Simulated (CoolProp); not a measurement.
The fluid at 293.15 K and 0.173 MPa is throttled through a valve to 0.0273 MPa with no heat exchange. The same conditions are run with several fluids, on thermodynamics alone (safety and materials aside).

Model: reference Helmholtz-energy equation of state of each fluid (isohexane: Lemmon 2006; n-dodecane: Lemmon 2004; isopentane: Lemmon 2006; R245ca: Zhou 2016; n-nonane: Lemmon 2006), in CoolProp.

```tsv
fluid	temperature change (K)	final phase	final density (kg/m³)
isohexane	+0.1	liquid	653
n-dodecane	+0.1	liquid	749
isopentane	-25.3	two-phase, vapour fraction 0.151	5.92
R245ca	-24.5	two-phase, vapour fraction 0.151	10.9
n-nonane	+0.1	liquid	718
```
